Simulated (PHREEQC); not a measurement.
Part of a PHREEQC output (Pitzer model, pitzer.dat) (species under 1e-09 mol/kgw left out):

```
Initial solution 1.

-----------------------------Solution composition------------------------------

	Elements           Molality       Moles

	Br                1.800e-01   1.800e-01
	K                 2.600e-01   2.600e-01
	S(6)              1.140e+00   1.140e+00

----------------------------Description of solution----------------------------

                                       pH  =  -0.155      Charge balance
                                       pe  =   4.000
    Specific Conductance (µS/cm,  35°C)  = 366528
                        Density (g/cm³)  =   1.07498
                               Volume (L)  =   1.05702
                        Activity of water  =   0.950
                 Ionic strength (mol/kgw)  =   1.732e+00
                       Mass of water (kg)  =   1.000e+00
                 Total alkalinity (eq/kg)  =  -2.200e+00
                       Temperature (°C)  =  35.00
                  Electrical balance (eq)  =   1.328e-12
 Percent error, 100*(Cat-|An|)/(Cat+|An|)  =   0.00
                               Iterations  =  23
                         Gamma iterations  =   5
                      Osmotic coefficient  =   1.00959
                         Density of water  =   0.99403
                                  Total H  = 1.132124e+02
                                  Total O  = 6.006622e+01

----------------------------Distribution of species----------------------------

                                                    MacInnes  MacInnes
                                MacInnes       Log       Log       Log    mole V
   Species          Molality    Activity  Molality  Activity     Gamma  cm³/mol

   H+              1.266e+00   1.428e+00     0.102     0.155     0.052      0.00
   H2O             5.551e+01   9.496e-01     1.744    -0.022     0.000     18.12
Br            1.800e-01
   Br-             1.800e-01   1.140e-01    -0.745    -0.943    -0.198     26.10
K             2.600e-01
   K+              2.600e-01   1.748e-01    -0.585    -0.757    -0.172     10.44
S(6)          1.140e+00
   HSO4-           9.341e-01   6.387e-01    -0.030    -0.195    -0.165     41.95
   SO4-2           2.059e-01   3.539e-03    -0.686    -2.451    -1.765     21.46

------------------------------Saturation indices-------------------------------

  Phase               SI** log IAP   log K(308 K,   1 atm)

  Arcanite         -2.20     -3.97   -1.76  K2SO4
  H2O(g)           -1.28     -0.02    1.26  H2O
  Misenite        -11.48    -22.29  -10.81  K8H6(SO4)7

**For a gas, SI = log10(fugacity). Fugacity = pressure * phi / 1 atm.
  For ideal gases, phi = 1.
```

Task: What share of the S does its main species hold, and what mean charge does dissolved S carry?

Result: HSO4- holds 82 % of the S; over all its species the charge per S is -1.18.

This is a speciation only: nothing precipitates in the calculation. Species that the database lacks are ignored. In brines, pH and single-ion activities rest on the MacInnes convention. Rows of some solids may be left out of the saturation table. The pe isn't typed and stays at its default of 4, so the indices of metals, sulfur and redox gases mean little. Solids whose constants lack an enthalpy keep their 25 °C log K in the table.
